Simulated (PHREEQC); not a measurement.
PHREEQC input (ion-association model, phreeqc.dat):

```
SOLUTION 1
  temp 67
  units mmol/kgw
  pH 7 charge
  S(6) 12
  Cu(2) 12
END
```

Output (species under 1e-12 mol/kgw left out):

```
Initial solution 1.

-----------------------------Solution composition------------------------------

	Elements           Molality       Moles

	Cu(2)             1.200e-02   1.200e-02
	S(6)              1.200e-02   1.200e-02

----------------------------Description of solution----------------------------

                                       pH  =   4.444      Charge balance
                                       pe  =   4.000
    Specific Conductance (µS/cm,  67°C)  = 3534
                        Density (g/cm³)  =   0.98134
                               Volume (L)  =   1.02097
                        Activity of water  =   1.000
                 Ionic strength (mol/kgw)  =   3.150e-02
                       Mass of water (kg)  =   1.000e+00
                 Total alkalinity (eq/kg)  =  -4.748e-15
                       Temperature (°C)  =  67.00
                  Electrical balance (eq)  =  -2.751e-13
 Percent error, 100*(Cat-|An|)/(Cat+|An|)  =  -0.00
                               Iterations  =   7
                                  Total H  = 1.110126e+02
                                  Total O  = 5.555430e+01

----------------------------Distribution of species----------------------------

                                               Log       Log       Log    mole V
   Species          Molality    Activity  Molality  Activity     Gamma  cm³/mol

   H+              4.166e-05   3.595e-05    -4.380    -4.444    -0.064      0.00
   OH-             4.667e-09   3.870e-09    -8.331    -8.412    -0.081     -3.90
   H2O             5.551e+01   9.997e-01     1.744    -0.000     0.000     18.39
Cu(2)         1.200e-02
   Cu+2            7.821e-03   4.012e-03    -2.107    -2.397    -0.290    -27.15
   CuSO4           4.090e-03   4.120e-03    -2.388    -2.385     0.003     16.35
   Cu2(OH)2+2      4.333e-05   2.106e-05    -4.363    -4.676    -0.313     (0)
   CuOH+           1.340e-06   1.116e-06    -5.873    -5.952    -0.079     (0)
   Cu(OH)2         6.435e-08   6.482e-08    -7.191    -7.188     0.003     (0)
S(6)          1.200e-02
   SO4-2           7.863e-03   3.901e-03    -2.104    -2.409    -0.304     16.59
   CuSO4           4.090e-03   4.120e-03    -2.388    -2.385     0.003     16.35
   HSO4-           4.647e-05   3.880e-05    -4.333    -4.411    -0.078     41.59

------------------------------Saturation indices-------------------------------

  Phase               SI** log IAP   log K(340 K,   1 atm)

  H2(g)           -17.06    -20.20   -3.14  H2
  H2O(g)           -0.57     -0.00    0.57  H2O
  O2(g)           -37.02    -40.10   -3.08  O2

**For a gas, SI = log10(fugacity). Fugacity = pressure * phi / 1 atm.
  For ideal gases, phi = 1.
```

No solid was allowed to form. Species that the database lacks are ignored. Constants without temperature data keep their 25 °C values here. Rows of some solids may be left out of the saturation table. The pe isn't typed and stays at its default of 4, so the indices of metals, sulfur and redox gases mean little. Solids whose constants lack an enthalpy keep their 25 °C log K in the table.
